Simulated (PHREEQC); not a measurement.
PHREEQC input (ion-association model, wateq4f.dat):

```
SOLUTION_SPECIES
  PO4-3 + 3H+ = H3PO4  # constants of phreeqc.dat
    -log_k 21.721
    -delta_h -10.1 kJ
SOLUTION 1
  temp 20
  units mol/kgw
  pH 7 charge
  Si 0.00076
  P 0.15
  K 0.15
END
```

Output (species under 1e-12 mol/kgw left out):

```
Initial solution 1.

-----------------------------Solution composition------------------------------

	Elements           Molality       Moles

	K                 1.500e-01   1.500e-01
	P                 1.500e-01   1.500e-01
	Si                7.600e-04   7.600e-04

----------------------------Description of solution----------------------------

                                       pH  =   4.431      Charge balance
                                       pe  =   4.000
                        Activity of water  =   0.995
                 Ionic strength (mol/kgw)  =   1.506e-01
                       Mass of water (kg)  =   1.000e+00
                 Total alkalinity (eq/kg)  =   5.884e-16
                       Temperature (°C)  =  20.00
                  Electrical balance (eq)  =  -3.621e-15
 Percent error, 100*(Cat-|An|)/(Cat+|An|)  =  -0.00
                               Iterations  =  10
                                  Total H  = 1.113155e+02
                                  Total O  = 5.610926e+01

----------------------------Distribution of species----------------------------

                                               Log       Log       Log    mole V
   Species          Molality    Activity  Molality  Activity     Gamma  cm³/mol

   H+              4.580e-05   3.710e-05    -4.339    -4.431    -0.092      0.00
   OH-             2.489e-10   1.821e-10    -9.604    -9.740    -0.136     (0)
   H2O             5.551e+01   9.949e-01     1.744    -0.002     0.000     18.05
K             1.500e-01
   K+              1.499e-01   1.103e-01    -0.824    -0.958    -0.134     (0)
   KHPO4-          5.204e-05   3.981e-05    -4.284    -4.400    -0.116     (0)
P             1.500e-01
   H2PO4-          1.488e-01   1.138e-01    -0.827    -0.944    -0.116     (0)
   H3PO4           5.653e-04   5.853e-04    -3.248    -3.233     0.015     (0)
   HPO4-2          5.591e-04   1.852e-04    -3.253    -3.732    -0.480     (0)
   KHPO4-          5.204e-05   3.981e-05    -4.284    -4.400    -0.116     (0)
   PO4-3           2.442e-11   2.033e-12   -10.612   -11.692    -1.080     (0)
Si            7.600e-04
   H4SiO4          7.600e-04   7.868e-04    -3.119    -3.104     0.015     (0)
   H3SiO4-         3.525e-09   2.613e-09    -8.453    -8.583    -0.130     (0)

------------------------------Saturation indices-------------------------------

  Phase               SI** log IAP   log K(293 K,   1 atm)

  Chalcedony        0.51     -3.10   -3.61  SiO2
  Cristobalite      0.56     -3.10   -3.66  SiO2
  H2(g)           -16.86    -19.99   -3.13  H2
  H2O(g)           -1.64     -0.00    1.64  H2O
  O2(g)           -51.19    -54.05   -2.85  O2
  Quartz            0.96     -3.10   -4.06  SiO2
  Silicagel        -0.03     -3.10   -3.07  SiO2
  SiO2(a)          -0.35     -3.10   -2.75  SiO2

**For a gas, SI = log10(fugacity). Fugacity = pressure * phi / 1 atm.
  For ideal gases, phi = 1.
```

This is a speciation only: nothing precipitates in the calculation. The solution is supersaturated, for example in Quartz (slow to form), Chalcedony (slow to form), so a real one may precipitate; this is no full list. Complexes and solids missing from the database can't appear. H3PO4, which wateq4f.dat lacks, is added to it with the constant of phreeqc.dat. Rows of some solids may be left out of the saturation table. The pe isn't typed and stays at its default of 4, so the indices of metals, sulfur and redox gases mean little.
